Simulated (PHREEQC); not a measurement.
Part of a PHREEQC output (ion-association model, phreeqc.dat) (species under 1e-09 mol/kgw left out):

```
Initial solution 1.

-----------------------------Solution composition------------------------------

	Elements           Molality       Moles

	Cl                4.277e-01   4.277e-01
	K                 7.400e-03   7.400e-03
	Zn                2.100e-01   2.100e-01

----------------------------Description of solution----------------------------

                                       pH  =   3.625      Charge balance
                                       pe  =   4.000
    Specific Conductance (µS/cm,  20°C)  = 26628
                        Density (g/cm³)  =   1.02428
                               Volume (L)  =   1.00478
                        Activity of water  =   0.990
                 Ionic strength (mol/kgw)  =   5.581e-01
                       Mass of water (kg)  =   1.000e+00
                 Total alkalinity (eq/kg)  =  -3.100e-04
                       Temperature (°C)  =  20.00
                  Electrical balance (eq)  =   1.822e-09
 Percent error, 100*(Cat-|An|)/(Cat+|An|)  =   0.00
                               Iterations  =   5
                                  Total H  = 1.110127e+02
                                  Total O  = 5.550622e+01

----------------------------Distribution of species----------------------------

                                               Log       Log       Log    mole V
   Species          Molality    Activity  Molality  Activity     Gamma  cm³/mol

   H+              3.112e-04   2.372e-04    -3.507    -3.625    -0.118      0.00
   H2O             5.551e+01   9.898e-01     1.744    -0.004     0.000     18.05
Cl            4.277e-01
   Cl-             3.806e-01   2.454e-01    -0.419    -0.610    -0.191     18.54
   ZnCl+           2.970e-02   1.914e-02    -1.527    -1.718    -0.191    -20.71
   ZnCl2           4.238e-03   4.819e-03    -2.373    -2.317     0.056    112.53
   ZnCl3-          1.998e-03   1.287e-03    -2.699    -2.890    -0.191     12.77
   ZnCl4-2         7.271e-04   1.521e-04    -3.138    -3.818    -0.680    148.69
   ZnOHCl          1.081e-06   1.229e-06    -5.966    -5.910     0.056     (0)
K             7.400e-03
   K+              7.400e-03   4.722e-03    -2.131    -2.326    -0.195      9.43
Zn            2.100e-01
   Zn+2            1.733e-01   3.625e-02    -0.761    -1.441    -0.680    -23.89
   ZnCl+           2.970e-02   1.914e-02    -1.527    -1.718    -0.191    -20.71
   ZnCl2           4.238e-03   4.819e-03    -2.373    -2.317     0.056    112.53
   ZnCl3-          1.998e-03   1.287e-03    -2.699    -2.890    -0.191     12.77
   ZnCl4-2         7.271e-04   1.521e-04    -3.138    -3.818    -0.680    148.69
   ZnOHCl          1.081e-06   1.229e-06    -5.966    -5.910     0.056     (0)
   ZnOH+           1.527e-07   1.128e-07    -6.816    -6.948    -0.132     (0)

------------------------------Saturation indices-------------------------------

  Phase               SI** log IAP   log K(293 K,   1 atm)

  H2(g)           -15.29    -18.38   -3.09  H2
  H2O(g)           -1.64     -0.00    1.63  H2O
  O2(g)           -54.42    -57.27   -2.85  O2
  Sylvite          -3.81     -2.94    0.87  KCl
  Zn(OH)2(e)       -5.70      5.80   11.50  Zn(OH)2

**For a gas, SI = log10(fugacity). Fugacity = pressure * phi / 1 atm.
  For ideal gases, phi = 1.
```

### Question
What share of the Zn does its main species hold, and what mean charge does dissolved Zn carry?

### Answer
Zn+2 holds 83 % of the Zn; over all its species the charge per Zn is 1.78.

Precipitation was switched off in this run. Species that the database lacks are ignored. Rows of some solids may be left out of the saturation table. The pe isn't typed and stays at its default of 4, so the indices of metals, sulfur and redox gases mean little. The printed conductance leaves out ions that have no diffusion coefficient in the database.
